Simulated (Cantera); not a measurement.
A freely propagating, adiabatic, planar premixed flame of 4.83 % CH4, 5.31 % C2H6, 18.8 % O2, 71.0 % N2, equivalence ratio 1.5, unburnt at 550 K and 3.60 bar; mixture-averaged transport, grid criteria slope 0.08 and curve 0.16, no radiation.

Detailed kinetics in Cantera: GRI-Mech 3.0 (53 species, 325 reactions). Burning velocities carry a grid error of a few per cent, more on coarse grids.

x: mole fraction of selected species; z is measured from the peak of heat release.

```csv
z (mm),T (K),u (m/s),x CH4,x C2H6,x O2,x H2O2,x O,x CH2CO
-0.634,550,0.387,0.0481,0.0529,0.188,1.81e-7,<1e-8,2.84e-8
-0.422,555,0.392,0.0476,0.0526,0.186,2.22e-6,<1e-8,6.35e-7
-0.317,573,0.408,0.0468,0.0520,0.183,1.04e-5,<1e-8,4.84e-6
-0.211,674,0.487,0.0438,0.0493,0.172,6.11e-5,<1e-8,5.74e-5
-0.106,1087,0.813,0.0331,0.0321,0.126,0.000223,?,0.000580
-0.0528,1458,1.12,0.0232,0.0120,0.0802,5.73e-5,?,0.00136
0,1799,1.41,0.0118,0.000950,0.0360,2.81e-6,?,0.00115
0.0528,1984,1.56,0.00480,4.67e-5,0.0129,7.90e-7,?,0.000296
0.106,2059,1.62,0.00244,8.54e-6,0.00460,2.52e-7,?,8.93e-5
0.211,2104,1.65,0.00132,1.35e-6,0.000827,3.83e-8,?,2.77e-5
0.422,2119,1.66,0.000918,2.69e-7,7.62e-5,<1e-8,?,1.05e-5
0.845,2121,1.66,0.000672,8.87e-8,3.27e-6,<1e-8,?,5.35e-6
1.69,2119,1.67,0.000414,3.10e-8,5.56e-7,<1e-8,?,2.72e-6
```

Task: Some entries are withheld; supply them.

Result: 
- -0.106, x O: 3.12e-7
- -0.0528, x O: 1.29e-5
- 0, x O: 6.08e-5
- 0.0528, x O: 5.39e-5
- 0.106, x O: 2.68e-5
- 0.211, x O: 6.18e-6
- 0.422, x O: 1.27e-6
- 0.845, x O: 6.31e-7
- 1.69, x O: 5.69e-7
